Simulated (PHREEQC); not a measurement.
Predominance of Ca at 10 °C: total Ca 1e-06 mol/kgw, in an inert sodium salt; pH is set by adding NaOH or an inert acid, and the ionic strength runs from 0.0010 to 0.32 mol/kgw over the map. No CO2 enters from the air. The second axis is log10 of total P in mol/kgw; Ca is present as Ca, under 0.21 atm of O2. Solids allowed: Portlandite, Hydroxyapatite. Others were left out.  Each point names the form that holds most of the Ca.

All values are PHREEQC results (ion-association model, wateq4f.dat), not measurements.

```
log total P | pH from 1 to 9 in steps of 0.5
  -1.2 | A A A A A A A A A A A A B B B B C
 -1.53 | A A A A A A A A A A A A A B B B C
 -1.87 | A A A A A A A A A A A A A A A B C
  -2.2 | A A A A A A A A A A A A A A A A C
 -2.53 | A A A A A A A A A A A A A A A A A
 -2.87 | A A A A A A A A A A A A A A A A A
  -3.2 | A A A A A A A A A A A A A A A A A
 -3.53 | A A A A A A A A A A A A A A A A A
 -3.87 | A A A A A A A A A A A A A A A A A
  -4.2 | A A A A A A A A A A A A A A A A A
 -4.53 | A A A A A A A A A A A A A A A A A
 -4.87 | A A A A A A A A A A A A A A A A A
  -5.2 | A A A A A A A A A A A A A A A A A
```

Key: A = Ca+2, B = CaHPO4 (aq), C = CaPO4-.

Phases and species missing from the database can't appear, and slow reactions may keep a real system off this map. H3PO4, which wateq4f.dat lacks, is added to it with the constant of phreeqc.dat. Constants without temperature data keep their 25 °C values here.
